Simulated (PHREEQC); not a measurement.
PHREEQC input (ion-association model, phreeqc.dat):

```
SOLUTION 1
  temp 15
  units mol/kgw
  pH 7 charge
  Cl 0.0034
  S(6) 0.11
  Fe(2) 0.11
  C(4) 1 CO2(g) -2
END
```

Output (species under 1e-08 mol/kgw left out):

```
Initial solution 1.

-----------------------------Solution composition------------------------------

	Elements           Molality       Moles

	C(4)              4.308e-04   4.308e-04  Equilibrium with CO2(g)
	Cl                3.400e-03   3.400e-03
	Fe(2)             1.100e-01   1.100e-01
	S(6)              1.100e-01   1.100e-01

----------------------------Description of solution----------------------------

                                       pH  =   3.010      Charge balance
                                       pe  =   4.000
    Specific Conductance (µS/cm,  15°C)  = 8325
                        Density (g/cm³)  =   1.01484
                               Volume (L)  =   1.00199
                        Activity of water  =   0.997
                 Ionic strength (mol/kgw)  =   2.540e-01
                       Mass of water (kg)  =   1.000e+00
                 Total alkalinity (eq/kg)  =  -3.400e-03
                       Total CO2 (mol/kg)  =   4.308e-04
                       Temperature (°C)  =  15.00
                  Electrical balance (eq)  =  -1.101e-14
 Percent error, 100*(Cat-|An|)/(Cat+|An|)  =  -0.00
                               Iterations  =  13
                                  Total H  = 1.110158e+02
                                  Total O  = 5.594708e+01

----------------------------Distribution of species----------------------------

                                               Log       Log       Log    mole V
   Species          Molality    Activity  Molality  Activity     Gamma  cm³/mol

   H+              1.235e-03   9.771e-04    -2.908    -3.010    -0.102      0.00
   H2O             5.551e+01   9.970e-01     1.744    -0.001     0.000     18.03
C(4)          4.308e-04
   CO2             4.301e-04   4.560e-04    -3.366    -3.341     0.025     33.93
   FeHCO3+         4.708e-07   3.491e-07    -6.327    -6.457    -0.130     (0)
   HCO3-           2.414e-07   1.774e-07    -6.617    -6.751    -0.134     24.84
Cl            3.400e-03
   Cl-             3.315e-03   2.326e-03    -2.480    -2.633    -0.154     18.08
   FeCl+           8.521e-05   6.318e-05    -4.069    -4.199    -0.130     (0)
Fe(2)         1.100e-01
   Fe+2            6.348e-02   1.968e-02    -1.197    -1.706    -0.509    -21.93
   FeSO4           4.602e-02   4.879e-02    -1.337    -1.312     0.025     31.17
   FeHSO4+         4.143e-04   3.072e-04    -3.383    -3.513    -0.130     (0)
   FeCl+           8.521e-05   6.318e-05    -4.069    -4.199    -0.130     (0)
   FeHCO3+         4.708e-07   3.491e-07    -6.327    -6.457    -0.130     (0)
S(6)          1.100e-01
   SO4-2           6.182e-02   1.684e-02    -1.209    -1.774    -0.565     14.51
   FeSO4           4.602e-02   4.879e-02    -1.337    -1.312     0.025     31.17
   HSO4-           1.751e-03   1.298e-03    -2.757    -2.887    -0.130     39.85
   FeHSO4+         4.143e-04   3.072e-04    -3.383    -3.513    -0.130     (0)

------------------------------Saturation indices-------------------------------

  Phase               SI** log IAP   log K(288 K,   1 atm)

  CO2(g)           -2.00     -3.34   -1.34  CO2	 Pressure   0.0 atm, phi 1.000
  H2(g)           -14.05    -17.13   -3.07  H2
  H2O(g)           -1.77     -0.00    1.77  H2O
  Melanterite      -1.15     -3.49   -2.34  FeSO4:7H2O
  O2(g)           -58.66    -61.47   -2.81  O2
  Siderite         -5.05    -15.88  -10.83  FeCO3

**For a gas, SI = log10(fugacity). Fugacity = pressure * phi / 1 atm.
  For ideal gases, phi = 1.
```

This is a speciation only: nothing precipitates in the calculation. Complexes and solids missing from the database can't appear. Rows of some solids may be left out of the saturation table. The pe isn't typed and stays at its default of 4, so the indices of metals, sulfur and redox gases mean little. Solids whose constants lack an enthalpy keep their 25 °C log K in the table.
